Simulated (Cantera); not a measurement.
An adiabatic, constant-volume homogeneous reactor starts with C₂H₄ : O₂ : N₂ = 1 : 5.56 : 20.9 (molar parts), at 1450 K and 98000 Pa. Integrator tolerance rtol = 1e-08.

Computed with Cantera and GRI-Mech 3.0 (53 species, 325 reactions). GRI-Mech 3.0 was tuned for natural gas; its chemistry of ethylene as a main component is partial and can be far from experiment.

Question: What does this change do: constant pressure in place of constant volume?

Answer: 
| quantity | before | after |
|---|---|---|
| time of steepest temperature rise | 49.9 µs | 52.6 µs |
| temperature at 0.500 s | 2682 K | 2508 K |
| equilibrium temperature | 2682 K | 2508 K |
| x(C₂H₄) at 0.500 s | <1e-12 (gas-phase equilibrium <1e-12) | <1e-12 (gas-phase equilibrium <1e-12) |
| x(O₂) at 0.500 s | 0.0836 (gas-phase equilibrium 0.0836) | 0.0855 (gas-phase equilibrium 0.0855) |
| x(H₂O) at 0.500 s | 0.0620 (gas-phase equilibrium 0.0620) | 0.0654 (gas-phase equilibrium 0.0654) |
| x(NO) at 0.500 s | 0.0190 (gas-phase equilibrium 0.0190) | 0.0145 (gas-phase equilibrium 0.0145) |
| x(CH₄) at 0.500 s | <1e-12 (gas-phase equilibrium <1e-12) | <1e-12 (gas-phase equilibrium <1e-12) |
| x(C₂H₆) at 0.500 s | <1e-12 (gas-phase equilibrium <1e-12) | <1e-12 (gas-phase equilibrium <1e-12) |
